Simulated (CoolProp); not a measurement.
A single-stage vapour-compression cycle with the fluid: evaporating at 246.15 K (dew point), condensing at 278.15 K (bubble point), superheat 10 K, subcooling 8 K, compressor efficiency 0.75, no pressure losses. The same conditions are run with several fluids, on thermodynamics alone (safety and materials aside).

The numbers come from the reference Helmholtz-energy equation of state of each fluid (CHF3 (R23): Penoncello 2003; R142b: Lemmon 2006; chloromethane (R40): Thol 2014; R227EA: Lemmon 2016; nitrous oxide: Lemmon 2006; vinyl chloride: Thol 2022) in CoolProp.

```csv
fluid,cooling COP,pressure ratio,discharge temperature (K),refrigerating effect (kJ/kg),volumetric capacity (kJ/m³)
CHF3 (R23),4.63,2.56,315.9,156,6850
R142b,5.41,3.76,307.5,211,470
chloromethane (R40),?,?,353.0,?,867
R227EA,5.35,3.76,288.6,118,604
nitrous oxide,?,?,328.9,253,8840
vinyl chloride,5.31,3.62,333.1,338,577
```

Question: Complete the blanks.

Answer: 
- chloromethane (R40), cooling COP: 5.17
- chloromethane (R40), pressure ratio: 3.48
- chloromethane (R40), refrigerating effect (kJ/kg): 401
- nitrous oxide, cooling COP: 4.68
- nitrous oxide, pressure ratio: 2.44
